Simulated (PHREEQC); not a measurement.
Make-up at 25 °C: 0.21 mol/kgw CuSO4, 0.053 mol/kgw HBF4 and 0.0058 mol/kgw NaCl. Closed to the air; pH follows from the charge balance.

The numbers come from PHREEQC with the ion-association model, wateq4f.dat.

Problem. Give the saturation index SI = log(IAP/K) of Mirabilite (Na2SO4:10H2O), Tenorite (CuO), Chalcanthite (CuSO4:5H2O), CuF2:2H2O (CuF2:2H2O), before anything precipitates. Which could form?

Solution. Mirabilite -5.52; Tenorite -5.43; Chalcanthite -0.67; CuF2:2H2O -3.73. All of them are undersaturated. (pH 1.86.)

Real BF4- forms and hydrolyses slowly; the run takes it at equilibrium.

A positive SI says that a solid can form, not how fast.
